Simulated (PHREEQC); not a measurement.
# Metal-bearing waste water (model solution)

Dissolve 0.0061 mol Pb(NO3)2, 0.0019 mol NaH2PO4 and 0.00058 mol NaCl per kg of water at 25 °C. Closed to the air; pH follows from the charge balance.

All values are PHREEQC results (ion-association model, wateq4f.dat), not measurements.

Each row changes one thing in this solution. Precipitation was switched off in this run.

| case | pH | ionic strength (mol/kgw) | NO3- (mol/kgw) | Pb+2 (mol/kgw) | PbNO3+ (mol/kgw) | Cl- (mol/kgw) | SI of Pb(OH)2 (Pb(OH)2) | SI of Cotunnite (PbCl2) |
|---|---|---|---|---|---|---|---|---|
| as made | 4.86 | 0.0196 | 0.0117 | 0.00549 | 0.000542 | 0.000515 | -0.93 | -4.43 |
| Pb(NO3)2 from 0.0061 to 0.00915 mol/kgw | 4.82 | 0.0276 | 0.0172 | 0.00798 | 0.00107 | 0.000496 | ? | -4.35 |
| NaH2PO4 left out | ? | 0.0176 | 0.0117 | 0.00547 | 0.000553 | 0.000514 | -0.53 | -4.42 |
| diluted 10-fold with water | ? | 0.00206 | 0.00121 | 0.000598 | 8.75e-6 | 5.69e-5 | -0.80 | -7.07 |
| Pb(NO3)2 from 0.0061 to 0.061 mol/kgw | 4.48 | 0.146 | 0.102 | 0.0410 | 0.0197 | 0.000379 | -1.06 | -4.20 |

Task: What belongs in the gaps?

Result: 
- Pb(NO3)2 from 0.0061 to 0.00915 mol/kgw, SI of Pb(OH)2 (Pb(OH)2): -0.88
- NaH2PO4 left out, pH: 5.05
- diluted 10-fold with water, pH: 5.33

Some of these states are supersaturated (in Clpyromorphite, Hxypyromorphite, for instance). H3PO4, which wateq4f.dat lacks, is added to it with the constant of phreeqc.dat. The database has no phosphate complexes of Pb.
